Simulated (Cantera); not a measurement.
## Premixed flame

A freely propagating, adiabatic, planar premixed flame of C2H6 : O2 : N2 = 1 : 4.12 : 18.1 (molar parts), unburnt at 325 K and 101000 Pa; unity-Lewis-number transport, grid criteria slope 0.08 and curve 0.16, no radiation.

Detailed kinetics in Cantera: GRI-Mech 3.0 (53 species, 325 reactions). Unity Lewis numbers drop preferential diffusion, which matters most where H2 and H carry the flame. Burning velocities carry a grid error of a few per cent, more on coarse grids.

| z (mm) | T (K) | u (m/s) | x C2H6 | x O2 | x CH2 | x CH2CO | x N2O | x HO2 |
|---|---|---|---|---|---|---|---|---|
| -1.72 | 326 | 0.237 | 0.0430 | 0.177 | <1e-8 | 2.48e-7 | <1e-8 | 8.49e-8 |
| -1.15 | 330 | 0.239 | 0.0429 | 0.177 | <1e-8 | 1.63e-6 | <1e-8 | 5.78e-7 |
| -0.860 | 344 | 0.250 | 0.0424 | 0.176 | <1e-8 | 6.67e-6 | <1e-8 | 2.64e-6 |
| -0.573 | 432 | 0.315 | 0.0394 | 0.168 | <1e-8 | 3.84e-5 | <1e-8 | 2.23e-5 |
| -0.287 | 832 | 0.615 | 0.0248 | 0.130 | <1e-8 | 0.000190 | 4.15e-8 | 0.000202 |
| -0.143 | 1197 | 0.897 | 0.0110 | 0.0932 | 3.46e-7 | 0.000342 | 7.43e-8 | 0.000229 |
| 0 | 1573 | 1.19 | 0.000518 | 0.0538 | 1.86e-5 | 0.000292 | 1.18e-7 | 8.54e-5 |
| 0.143 | 1704 | 1.29 | 2.61e-7 | 0.0386 | 8.55e-7 | 1.80e-5 | 1.70e-7 | 1.29e-5 |
| 0.287 | 1761 | 1.33 | <1e-8 | 0.0348 | 1.44e-8 | 3.99e-7 | 1.95e-7 | 9.35e-6 |
| 0.573 | 1829 | 1.37 | <1e-8 | 0.0316 | <1e-8 | <1e-8 | 2.21e-7 | 6.52e-6 |
| 1.15 | 1892 | 1.41 | <1e-8 | 0.0292 | <1e-8 | <1e-8 | 2.63e-7 | 3.84e-6 |
| 2.29 | 1937 | 1.44 | <1e-8 | 0.0276 | <1e-8 | <1e-8 | 2.97e-7 | 2.00e-6 |
| 4.59 | 1963 | 1.46 | <1e-8 | 0.0266 | <1e-8 | <1e-8 | 2.66e-7 | 1.06e-6 |
x: mole fraction of selected species; z is measured from the peak of heat release.

The laminar burning velocity is 23.6 cm/s and the thermal thickness is 0.573 mm. The peak x(CH2) is 1.88e-5 and the peak x(CH2CO) comes out as 0.000397. The peak x(HO2) comes out as 0.000254 and the grid points is 141.
